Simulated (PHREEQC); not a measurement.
Predominance of As at 25 °C: total As 3e-06 mol/kgw, Cl 0.012, Br 0.018, in an inert sodium salt; pH is set by adding NaOH or an inert acid, and the ionic strength runs from 0.091 to 0.23 mol/kgw over the map. No CO2 enters from the air. The second axis is pe, inside the stability field of water, with full redox equilibrium. Solids allowed: Arsenolite, As_native. Others were left out.  Each point names the form that holds most of the As.

The numbers come from PHREEQC with the ion-association model, wateq4f.dat.

At pe = 15, how does the predominant form change with pH (grid from 1 to 5, step 1)?

H3AsO4 (aq) at pH 1 to 2; H2AsO4- at pH 3 to 5.

At pe = 3, how does the predominant form change with pH (grid from 1 to 13, step 1)?

H3AsO3 (aq) at pH 1 to 5; H2AsO4- at pH 6; HAsO4-2 at pH 7 to 11; AsO4-3 at pH 12 to 13.

Phases and species missing from the database can't appear, and slow reactions may keep a real system off this map.  Bromine and chlorine redox is not in the database.
